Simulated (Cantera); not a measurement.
A freely propagating, adiabatic, planar premixed flame of 14.3 % CH4, 17.2 % O2, 68.4 % N2, unburnt at 400 K and 6.51 atm; mixture-averaged transport, grid criteria slope 0.08 and curve 0.16, no radiation.

Model: GRI-Mech 3.0 (53 species, 325 reactions), integrated in Cantera. Burning velocities carry a grid error of a few per cent, more on coarse grids.

x: mole fraction of selected species; z is measured from the peak of heat release.

```json
[
 {"z (mm)": "-1.19", "T (K)": "402", "u (m/s)": "0.0719", "x CH4": "0.143", "x O2": "0.171", "x C2H4": "4.95e-7", "x CH2CO": "3.74e-8", "x O": "<1e-8", "x H2O2": "1.44e-7"},
 {"z (mm)": "-0.792", "T (K)": "412", "u (m/s)": "0.0742", "x CH4": "0.141", "x O2": "0.170", "x C2H4": "5.53e-6", "x CH2CO": "5.17e-7", "x O": "<1e-8", "x H2O2": "1.21e-6"},
 {"z (mm)": "-0.594", "T (K)": "444", "u (m/s)": "0.0804", "x CH4": "0.138", "x O2": "0.167", "x C2H4": "2.71e-5", "x CH2CO": "3.02e-6", "x O": "<1e-8", "x H2O2": "4.68e-6"},
 {"z (mm)": "-0.396", "T (K)": "(withheld)", "u (m/s)": "0.107", "x CH4": "(withheld)", "x O2": "0.155", "x C2H4": "(withheld)", "x CH2CO": "(withheld)", "x O": "<1e-8", "x H2O2": "(withheld)"},
 {"z (mm)": "-0.198", "T (K)": "1018", "u (m/s)": "0.191", "x CH4": "0.0902", "x O2": "0.111", "x C2H4": "0.00112", "x CH2CO": "0.000208", "x O": "2.74e-8", "x H2O2": "7.53e-5"},
 {"z (mm)": "-0.0991", "T (K)": "1366", "u (m/s)": "0.259", "x CH4": "0.0598", "x O2": "0.0695", "x C2H4": "0.00220", "x CH2CO": "0.000476", "x O": "1.28e-6", "x H2O2": "1.73e-5"},
 {"z (mm)": "0", "T (K)": "1673", "u (m/s)": "0.321", "x CH4": "0.0318", "x O2": "0.0296", "x C2H4": "0.00257", "x CH2CO": "0.000621", "x O": "4.84e-6", "x H2O2": "1.66e-6"},
 {"z (mm)": "0.0991", "T (K)": "1817", "u (m/s)": "0.350", "x CH4": "0.0187", "x O2": "0.00992", "x C2H4": "0.00124", "x CH2CO": "0.000291", "x O": "2.74e-6", "x H2O2": "4.58e-7"},
 {"z (mm)": "0.198", "T (K)": "1861", "u (m/s)": "0.359", "x CH4": "0.0142", "x O2": "0.00368", "x C2H4": "0.000517", "x CH2CO": "0.000116", "x O": "8.93e-7", "x H2O2": "1.37e-7"},
 {"z (mm)": "0.396", "T (K)": "1878", "u (m/s)": "0.363", "x CH4": "0.0109", "x O2": "0.000732", "x C2H4": "0.000186", "x CH2CO": "3.36e-5", "x O": "1.35e-7", "x H2O2": "2.12e-8"},
 {"z (mm)": "0.792", "T (K)": "1873", "u (m/s)": "0.363", "x CH4": "0.00822", "x O2": "5.75e-5", "x C2H4": "0.000108", "x CH2CO": "1.58e-5", "x O": "1.34e-8", "x H2O2": "<1e-8"},
 {"z (mm)": "1.58", "T (K)": "1862", "u (m/s)": "0.362", "x CH4": "0.00605", "x O2": "1.29e-6", "x C2H4": "8.66e-5", "x CH2CO": "1.25e-5", "x O": "<1e-8", "x H2O2": "<1e-8"},
 {"z (mm)": "3.17", "T (K)": "1852", "u (m/s)": "0.362", "x CH4": "(withheld)", "x O2": "<1e-8", "x C2H4": "(withheld)", "x CH2CO": "(withheld)", "x O": "<1e-8", "x H2O2": "<1e-8"}
]
```

Problem. Fill in the missing entries.

Solution. 
- -0.396, T (K): 582
- -0.396, x CH4: 0.126
- -0.396, x C2H4: 0.000185
- -0.396, x CH2CO: 2.65e-5
- -0.396, x H2O2: 2.27e-5
- 3.17, x CH4: 0.00451
- 3.17, x C2H4: 7.24e-5
- 3.17, x CH2CO: 9.60e-6
